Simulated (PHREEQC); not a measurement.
Part of a PHREEQC output (ion-association model, phreeqc.dat) (species under 1e-09 mol/kgw left out):

```
Initial solution 1.

-----------------------------Solution composition------------------------------

	Elements           Molality       Moles

	C(4)              6.600e-04   6.600e-04
	N(-3)             2.200e-02   2.200e-02
	Na                1.320e-03   1.320e-03

----------------------------Description of solution----------------------------

                                       pH  =  10.384      Charge balance
                                       pe  =   4.000
    Specific Conductance (µS/cm,  41°C)  = 444
                        Density (g/cm³)  =   0.99175
                               Volume (L)  =   1.00878
                        Activity of water  =   1.000
                 Ionic strength (mol/kgw)  =   2.273e-03
                       Mass of water (kg)  =   1.000e+00
                 Total alkalinity (eq/kg)  =   2.332e-02
                       Total CO2 (mol/kg)  =   6.600e-04
                       Temperature (°C)  =  41.00
                  Electrical balance (eq)  =   1.725e-14
 Percent error, 100*(Cat-|An|)/(Cat+|An|)  =   0.00
                               Iterations  =   8
                                  Total H  = 1.110800e+02
                                  Total O  = 5.550900e+01

----------------------------Distribution of species----------------------------

                                               Log       Log       Log    mole V
   Species          Molality    Activity  Molality  Activity     Gamma  cm³/mol

   OH-             7.992e-04   7.567e-04    -3.097    -3.121    -0.024     -3.76
   H2O             5.551e+01   9.996e-01     1.744    -0.000     0.000     18.16
C(4)          6.600e-04
   CO3-2           4.070e-04   3.291e-04    -3.390    -3.483    -0.092     -4.83
   HCO3-           2.357e-04   2.235e-04    -3.628    -3.651    -0.023     25.51
   NaCO3-          1.718e-05   1.627e-05    -4.765    -4.789    -0.024     -0.11
   NaHCO3          1.423e-07   1.424e-07    -6.847    -6.847     0.000      1.80
   CO2             1.822e-08   1.823e-08    -7.739    -7.739     0.000     35.21
N(-3)         2.200e-02
   NH3             2.144e-02   2.145e-02    -1.669    -1.669     0.000     24.82
   NH4+            5.633e-04   5.329e-04    -3.249    -3.273    -0.024     18.27
Na            1.320e-03
   Na+             1.303e-03   1.235e-03    -2.885    -2.908    -0.023     -0.78
   NaCO3-          1.718e-05   1.627e-05    -4.765    -4.789    -0.024     -0.11
   NaHCO3          1.423e-07   1.424e-07    -6.847    -6.847     0.000      1.80

------------------------------Saturation indices-------------------------------

  Phase               SI** log IAP   log K(314 K,   1 atm)

  CO2(g)           -6.10     -7.74   -1.63  CO2
  H2(g)           -28.86    -31.98   -3.13  H2
  H2O(g)           -1.12     -0.00    1.12  H2O
  NH3(g)           -3.15     -1.67    1.48  NH3
  O2(g)           -20.52    -23.51   -2.99  O2

**For a gas, SI = log10(fugacity). Fugacity = pressure * phi / 1 atm.
  For ideal gases, phi = 1.
```

**Question.** What share of the C does its main species hold, and what mean charge does dissolved C carry?

**Answer.** CO3-2 holds 62 % of the C; over all its species the charge per C is -1.62.

This is a speciation only: nothing precipitates in the calculation. Species that the database lacks are ignored. At this temperature some constants are extrapolated from 25 °C, and those without enthalpy data are left unchanged. Rows of some solids may be left out of the saturation table. The pe isn't typed and stays at its default of 4, so the indices of metals, sulfur and redox gases mean little. Solids whose constants lack an enthalpy keep their 25 °C log K in the table.
